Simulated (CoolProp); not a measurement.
The fluid at 257.3 K and 3.64 MPa is throttled through a valve to 1.52 MPa with no heat exchange. The same conditions are run with several fluids, on thermodynamics alone (safety and materials aside).

Values from CoolProp's reference Helmholtz-energy equation of state of each fluid (acetone: Lemmon 2006; chlorine: Thol 2021; toluene: Lemmon 2006; hydrogen sulfide: Lemmon 2006; R22: Kamei 1995).

| fluid | temperature change (K) | final density (kg/m³) |
|---|---|---|
| acetone | +0.8 | (withheld) |
| chlorine | +0.8 | 1510 |
| toluene | (withheld) | 900 |
| hydrogen sulfide | (withheld) | (withheld) |
| R22 | (withheld) | (withheld) |

### Question
Fill in the missing entries.

### Answer

- acetone, final density (kg/m³): 829
- toluene, temperature change (K): +1.1
- hydrogen sulfide, temperature change (K): +0.5
- hydrogen sulfide, final density (kg/m³): 867
- R22, temperature change (K): +0.6
- R22, final density (kg/m³): 1340
